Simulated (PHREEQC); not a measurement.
PHREEQC input (ion-association model, phreeqc.dat):

```
SOLUTION 1
  temp 18
  units mol/kgw
  pH 7 charge
  K 0.59
  S(6) 0.00025
  Na 0.0005
END
```

Output (species under 1e-12 mol/kgw left out):

```
Initial solution 1.

-----------------------------Solution composition------------------------------

	Elements           Molality       Moles

	K                 5.900e-01   5.900e-01
	Na                5.000e-04   5.000e-04
	S(6)              2.500e-04   2.500e-04

----------------------------Description of solution----------------------------

                                       pH  =  13.809      Charge balance
                                       pe  =   4.000
    Specific Conductance (µS/cm,  18°C)  = 94316
                        Density (g/cm³)  =   1.02791
                               Volume (L)  =   1.00509
                        Activity of water  =   0.980
                 Ionic strength (mol/kgw)  =   5.906e-01
                       Mass of water (kg)  =   1.000e+00
                 Total alkalinity (eq/kg)  =   5.900e-01
                       Temperature (°C)  =  18.00
                  Electrical balance (eq)  =  -2.069e-09
 Percent error, 100*(Cat-|An|)/(Cat+|An|)  =  -0.00
                               Iterations  =   9
                                  Total H  = 1.116024e+02
                                  Total O  = 5.609722e+01

----------------------------Distribution of species----------------------------

                                               Log       Log       Log    mole V
   Species          Molality    Activity  Molality  Activity     Gamma  cm³/mol

   OH-             5.900e-01   3.672e-01    -0.229    -0.435    -0.206     -3.14
   H2O             5.551e+01   9.799e-01     1.744    -0.009     0.000     18.04
K             5.900e-01
   K+              5.899e-01   3.747e-01    -0.229    -0.426    -0.197      9.37
   KSO4-           9.949e-05   6.816e-05    -4.002    -4.166    -0.164     34.55
Na            5.000e-04
   Na+             4.999e-04   3.599e-04    -3.301    -3.444    -0.143     -0.92
   NaSO4-          7.381e-08   5.057e-08    -7.132    -7.296    -0.164     20.68
S(6)          2.500e-04
   SO4-2           1.504e-04   2.934e-05    -3.823    -4.533    -0.710     16.07
   KSO4-           9.949e-05   6.816e-05    -4.002    -4.166    -0.164     34.55
   NaSO4-          7.381e-08   5.057e-08    -7.132    -7.296    -0.164     20.68

------------------------------Saturation indices-------------------------------

  Phase               SI** log IAP   log K(291 K,   1 atm)

  H2(g)           -35.65    -38.74   -3.08  H2
  H2O(g)           -1.70     -0.01    1.69  H2O
  O2(g)           -14.40    -17.24   -2.84  O2

**For a gas, SI = log10(fugacity). Fugacity = pressure * phi / 1 atm.
  For ideal gases, phi = 1.
```

This is a speciation only: nothing precipitates in the calculation. Complexes and solids missing from the database can't appear. Rows of some solids may be left out of the saturation table. The pe isn't typed and stays at its default of 4, so the indices of metals, sulfur and redox gases mean little. Solids whose constants lack an enthalpy keep their 25 °C log K in the table.
